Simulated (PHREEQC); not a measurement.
Dissolve 0.0091 mol/kgw ZnSO4, 0.014 mol/kgw CaCl2 and 0.0011 mol/kgw NaF at 20 °C. Closed to the air; pH follows from the charge balance.

Computed with PHREEQC (ion-association model, phreeqc.dat).

Task: Give the saturation index SI = log(IAP/K) of Zn(OH)2(e) (Zn(OH)2), Fluorite (CaF2), Gypsum (CaSO4:2H2O), before anything precipitates. Which could form?

Result: Zn(OH)2(e) -2.31; Fluorite +2.23; Gypsum -0.33. Supersaturated: Fluorite. (pH 5.85.)
